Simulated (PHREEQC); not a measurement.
Part of a PHREEQC output (ion-association model, phreeqc.dat) (species under 1e-09 mol/kgw left out):

```
Initial solution 1.

-----------------------------Solution composition------------------------------

	Elements           Molality       Moles

	C(4)              2.000e-02   2.000e-02
	Fe(3)             6.500e-05   6.500e-05
	K                 6.000e-03   6.000e-03
	Li                4.000e-02   4.000e-02
	N(5)              1.950e-04   1.950e-04

----------------------------Description of solution----------------------------

                                       pH  =  10.322      Charge balance
                                       pe  =   4.000
    Specific Conductance (µS/cm,  90°C)  = 14701
                        Density (g/cm³)  =   0.96726
                               Volume (L)  =   1.03584
                        Activity of water  =   0.999
                 Ionic strength (mol/kgw)  =   6.107e-02
                       Mass of water (kg)  =   1.000e+00
                 Total alkalinity (eq/kg)  =   4.587e-02
                       Total CO2 (mol/kg)  =   2.000e-02
                       Temperature (°C)  =  90.00
                  Electrical balance (eq)  =  -3.415e-10
 Percent error, 100*(Cat-|An|)/(Cat+|An|)  =  -0.00
                               Iterations  =   8
                                  Total H  = 1.110283e+02
                                  Total O  = 5.557773e+01

----------------------------Distribution of species----------------------------

                                               Log       Log       Log    mole V
   Species          Molality    Activity  Molality  Activity     Gamma  cm³/mol

   OH-             1.067e-02   8.251e-03    -1.972    -2.084    -0.112     -4.76
   H2O             5.551e+01   9.987e-01     1.744    -0.001     0.000     18.66
C(4)          2.000e-02
   CO3-2           1.507e-02   6.029e-03    -1.822    -2.220    -0.398     -9.96
   HCO3-           4.930e-03   3.921e-03    -2.307    -2.407    -0.099     25.65
   CO2             4.406e-07   4.469e-07    -6.356    -6.350     0.006     38.10
Fe(3)         6.500e-05
   Fe(OH)4-        6.469e-05   5.145e-05    -4.189    -4.289    -0.099     (0)
   Fe(OH)3         3.108e-07   3.152e-07    -6.508    -6.501     0.006     (0)
K             6.000e-03
   K+              6.000e-03   4.649e-03    -2.222    -2.333    -0.111     10.29
Li            4.000e-02
   Li+             4.000e-02   3.206e-02    -1.398    -1.494    -0.096     -2.46
N(5)          1.950e-04
   NO3-            1.950e-04   1.495e-04    -3.710    -3.825    -0.115     32.61

------------------------------Saturation indices-------------------------------

  Phase               SI** log IAP   log K(363 K,   1 atm)

  CO2(g)           -4.41     -6.35   -1.94  CO2
  Fe(OH)3(a)       -2.09      2.80    4.89  Fe(OH)3
  Goethite          5.71      2.81   -2.90  FeOOH
  H2(g)           -28.91    -32.02   -3.12  H2
  H2O(g)           -0.16     -0.00    0.16  H2O
  Hematite         13.67      5.61   -8.05  Fe2O3
  O2(g)            -8.00    -11.11   -3.11  O2

**For a gas, SI = log10(fugacity). Fugacity = pressure * phi / 1 atm.
  For ideal gases, phi = 1.
```

Problem. What share of the C does its main species hold, and what mean charge does dissolved C carry?

Solution. CO3-2 holds 75 % of the C; over all its species the charge per C is -1.75.

Precipitation was switched off in this run. Examples of supersaturated solids here: Hematite (slow to form), Goethite (slow to form). Others may be too. At this temperature some constants are extrapolated from 25 °C, and those without enthalpy data are left unchanged. Rows of some solids may be left out of the saturation table. The pe isn't typed and stays at its default of 4, so the indices of metals, sulfur and redox gases mean little. Solids whose constants lack an enthalpy keep their 25 °C log K in the table.
